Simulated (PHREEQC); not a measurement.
PHREEQC input (ion-association model, wateq4f.dat):

```
SOLUTION 1
  temp 31
  units mol/kgw
  pH 7 charge
  S(6) 0.18
  Ni 0.18
END
```

Output (species under 1e-12 mol/kgw left out):

```
Initial solution 1.

-----------------------------Solution composition------------------------------

	Elements           Molality       Moles

	Ni                1.800e-01   1.800e-01
	S(6)              1.800e-01   1.800e-01

----------------------------Description of solution----------------------------

                                       pH  =   5.907      Charge balance
                                       pe  =   4.000
                        Activity of water  =   0.995
                 Ionic strength (mol/kgw)  =   3.456e-01
                       Mass of water (kg)  =   1.000e+00
                 Total alkalinity (eq/kg)  =   6.089e-18
                       Temperature (°C)  =  31.00
                  Electrical balance (eq)  =   1.554e-15
 Percent error, 100*(Cat-|An|)/(Cat+|An|)  =   0.00
                               Iterations  =   8
                                  Total H  = 1.110124e+02
                                  Total O  = 5.622622e+01

----------------------------Distribution of species----------------------------

                                               Log       Log       Log    mole V
   Species          Molality    Activity  Molality  Activity     Gamma  cm³/mol

   H+              1.597e-06   1.239e-06    -5.797    -5.907    -0.110      0.00
   OH-             1.893e-08   1.249e-08    -7.723    -7.903    -0.181     (0)
   H2O             5.551e+01   9.955e-01     1.744    -0.002     0.000     18.10
Ni            1.800e-01
   NiSO4           9.322e-02   1.009e-01    -1.030    -0.996     0.035     (0)
   Ni+2            8.641e-02   2.438e-02    -1.063    -1.613    -0.550     (0)
   Ni(SO4)2-2      3.688e-04   1.040e-04    -3.433    -3.983    -0.550     (0)
   NiOH+           5.611e-06   4.090e-06    -5.251    -5.388    -0.137     (0)
   Ni(OH)2         1.454e-09   1.575e-09    -8.837    -8.803     0.035     (0)
S(6)          1.800e-01
   NiSO4           9.322e-02   1.009e-01    -1.030    -0.996     0.035     (0)
   SO4-2           8.604e-02   2.019e-02    -1.065    -1.695    -0.630     (0)
   Ni(SO4)2-2      3.688e-04   1.040e-04    -3.433    -3.983    -0.550     (0)
   HSO4-           4.036e-06   2.780e-06    -5.394    -5.556    -0.162     (0)

------------------------------Saturation indices-------------------------------

  Phase               SI** log IAP   log K(304 K,   1 atm)

  Bunsenite        -1.90     10.20   12.10  NiO
  H2(g)           -19.81    -22.99   -3.18  H2
  H2O(g)           -1.36     -0.00    1.36  H2O
  Morenosite       -1.00     -3.32   -2.32  NiSO4:7H2O
  Ni(OH)2          -1.04     10.20   11.24  Ni(OH)2
  Ni4(OH)6SO4      -4.72     27.28   32.00  Ni4(OH)6SO4
  O2(g)           -41.57    -44.51   -2.93  O2
  Retgersite       -1.30     -3.32   -2.02  NiSO4:6H2O

**For a gas, SI = log10(fugacity). Fugacity = pressure * phi / 1 atm.
  For ideal gases, phi = 1.
```

This is a speciation only: nothing precipitates in the calculation. Rows of some solids may be left out of the saturation table. The pe isn't typed and stays at its default of 4, so the indices of metals, sulfur and redox gases mean little.
